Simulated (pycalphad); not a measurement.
An equivalent pycalphad script:

```python
from pycalphad import Database, equilibrium, calculate, variables as v
import numpy as np
db = Database('COST507.tdb')
comps = ['AL', 'SI', 'C', 'VA']
phases = ['AL4C3', 'AL4SIC4', 'AL8SIC7', 'CSI', 'DIAMOND_A4', 'FCC_A1', 'GRAPHITE', 'LIQUID']
eq = equilibrium(db, comps, phases, {v.X('SI'): 0.0168, v.X('C'): 0.0106, v.T: np.arange(1850, 499, -25), v.P: 101325, v.N: 1}, output=['HM', 'SM'])
```

Computed with pycalphad from the COST 507 light-alloy database (1999), at 1 atm. The data set is of 1999 and partly superseded. Amounts are mole fractions of atoms.

Results at three of the temperatures:

```
T = 1525.00 K, P = 101325 Pa, N = 1 mol of atoms
G = -85670 J/mol, H = 46798 J/mol, S = 86.86 J/(mol K)  (SER reference)
chemical potentials (J/mol): Al -85316, Si -117292, C -67968
phase             fraction      x(Al)      x(Si)       x(C)
LIQUID              0.9756     0.9826     0.0172   0.000165
AL4C3               0.0244     0.5707   0.000713     0.4286
```

```
T = 1225.00 K, P = 101325 Pa, N = 1 mol of atoms
G = -60615 J/mol, H = 37298 J/mol, S = 79.93 J/(mol K)  (SER reference)
chemical potentials (J/mol): Al -60169, Si -81396, C -68624
phase             fraction      x(Al)      x(Si)       x(C)
LIQUID              0.9753     0.9828     0.0172   1.33e-06
AL4C3               0.0247     0.5709   0.000576     0.4286
```

```
T = 1050.00 K, P = 101325 Pa, N = 1 mol of atoms
G = -47042 J/mol, H = 31783 J/mol, S = 75.07 J/(mol K)  (SER reference)
chemical potentials (J/mol): Al -46549, Si -61349, C -69598
phase             fraction      x(Al)      x(Si)       x(C)
LIQUID              0.9753     0.9828     0.0172   2.29e-08
AL4C3               0.0247     0.5709    0.00048     0.4286
```

Changes of the phase set, refined by bisection:

| T (K) | phases above | phases below |
|---|---|---|
| 1027.7 | AL4C3 + LIQUID | AL4C3 + AL8SIC7 + LIQUID |
| 1010.8 | AL4C3 + AL8SIC7 + LIQUID | AL8SIC7 + LIQUID |
| 923.7 | AL8SIC7 + LIQUID | AL8SIC7 + FCC_A1 + LIQUID |
| 877.7 | AL8SIC7 + FCC_A1 + LIQUID | AL4SIC4 + FCC_A1 + LIQUID |
| 852.2 | AL4SIC4 + FCC_A1 + LIQUID | AL4SIC4 + FCC_A1 |
| 846.8 | AL4SIC4 + FCC_A1 | AL4SIC4 + DIAMOND_A4 + FCC_A1 |
| 698 ± 1 | AL4SIC4 + DIAMOND_A4 + FCC_A1 | AL8SIC7 + DIAMOND_A4 + FCC_A1 |

Database names, with the compositions (at.%) that they take in these runs: AL4C3: Al 57 C 43; AL8SIC7: Al 50 C 44 Si 6; AL4SIC4: Al 44 C 44 Si 11. FCC_A1 is fcc; DIAMOND_A4 is diamond (Si).
